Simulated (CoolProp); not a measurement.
Vapour-liquid equilibrium of R125 (1) + CF3OCH3 (HFE-143m) (2) at 13 bar; x and y are mole fractions of (1).

Values from CoolProp's multi-fluid Helmholtz-energy mixture model, Lemmon 2005 and Akasaka 2012; pair parameters Bell 2016.

| x | bubble temperature, mixture model (K) | bubble temperature, Raoult's law (K) | y, mixture model | y, Raoult's law |
|---|---|---|---|---|
| 0.05 | 327.2 | 326.6 | 0.081 | 0.106 |
| 0.15 | 323.2 | 322.0 | 0.231 | 0.285 |
| 0.25 | 319.4 | 317.9 | 0.367 | 0.432 |
| 0.35 | 315.7 | 314.1 | 0.488 | 0.553 |
| 0.45 | 312.2 | 310.7 | 0.596 | 0.655 |
| 0.55 | 308.9 | 307.5 | 0.691 | 0.741 |
| 0.65 | 305.7 | 304.6 | 0.775 | 0.814 |
| 0.75 | 302.7 | 301.9 | 0.849 | 0.877 |
| 0.85 | 299.9 | 299.4 | 0.914 | 0.931 |
| 0.95 | 297.2 | 297.1 | 0.973 | 0.979 |

The largest gap from Raoult's law is +1.6 K in bubble temperature, at x = 0.35. No azeotrope shows between x = 0.05 and 0.95.

The pair parameters rest on a limited set of measurements; away from them the model extrapolates.
